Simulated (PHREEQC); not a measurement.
Part of a PHREEQC output (ion-association model, wateq4f.dat) (species under 1e-09 mol/kgw left out):

```
Initial solution 1.

-----------------------------Solution composition------------------------------

	Elements           Molality       Moles

	Cl                1.420e-02   1.420e-02
	Mg                7.490e-03   7.490e-03
	Na                1.280e-04   1.280e-04
	S(6)              4.540e-04   4.540e-04

----------------------------Description of solution----------------------------

                                       pH  =   6.708      Charge balance
                                       pe  =   4.000
                        Activity of water  =   1.000
                 Ionic strength (mol/kgw)  =   2.235e-02
                       Mass of water (kg)  =   1.000e+00
                 Total alkalinity (eq/kg)  =   8.286e-19
                       Temperature (°C)  =  30.00
                  Electrical balance (eq)  =  -3.675e-17
 Percent error, 100*(Cat-|An|)/(Cat+|An|)  =  -0.00
                               Iterations  =   4
                                  Total H  = 1.110124e+02
                                  Total O  = 5.550803e+01

----------------------------Distribution of species----------------------------

                                               Log       Log       Log    mole V
   Species          Molality    Activity  Molality  Activity     Gamma  cm³/mol

   H+              2.216e-07   1.960e-07    -6.654    -6.708    -0.053      0.00
   OH-             8.583e-08   7.379e-08    -7.066    -7.132    -0.066     (0)
   H2O             5.551e+01   9.996e-01     1.744    -0.000     0.000     18.09
Cl            1.420e-02
   Cl-             1.420e-02   1.222e-02    -1.848    -1.913    -0.065     (0)
Mg            7.490e-03
   Mg+2            7.314e-03   4.232e-03    -2.136    -2.373    -0.238     (0)
   MgSO4           1.760e-04   1.769e-04    -3.755    -3.752     0.002     (0)
   MgOH+           1.397e-07   1.221e-07    -6.855    -6.913    -0.058     (0)
Na            1.280e-04
   Na+             1.279e-04   1.107e-04    -3.893    -3.956    -0.063     (0)
   NaSO4-          1.034e-07   8.994e-08    -6.985    -7.046    -0.061     (0)
S(6)          4.540e-04
   SO4-2           2.779e-04   1.571e-04    -3.556    -3.804    -0.248     (0)
   MgSO4           1.760e-04   1.769e-04    -3.755    -3.752     0.002     (0)
   NaSO4-          1.034e-07   8.994e-08    -6.985    -7.046    -0.061     (0)
   HSO4-           3.869e-09   3.346e-09    -8.412    -8.475    -0.063     (0)

------------------------------Saturation indices-------------------------------

  Phase               SI** log IAP   log K(303 K,   1 atm)

  Brucite          -5.47     11.04   16.51  Mg(OH)2
  Epsomite         -4.07     -6.18   -2.11  MgSO4:7H2O
  H2(g)           -21.42    -24.59   -3.17  H2
  H2O(g)           -1.38     -0.00    1.38  H2O
  Halite           -7.46     -5.87    1.59  NaCl
  Mirabilite      -10.83    -11.72   -0.88  Na2SO4:10H2O
  O2(g)           -38.69    -41.62   -2.93  O2
  Thenardite      -11.53    -11.72   -0.19  Na2SO4

**For a gas, SI = log10(fugacity). Fugacity = pressure * phi / 1 atm.
  For ideal gases, phi = 1.
```

**Question.** What share of the S does its main species hold, and what mean charge does dissolved S carry?

**Answer.** SO4-2 holds 61 % of the S; over all its species the charge per S is -1.22.

Precipitation was switched off in this run. Rows of some solids may be left out of the saturation table. The pe isn't typed and stays at its default of 4, so the indices of metals, sulfur and redox gases mean little.
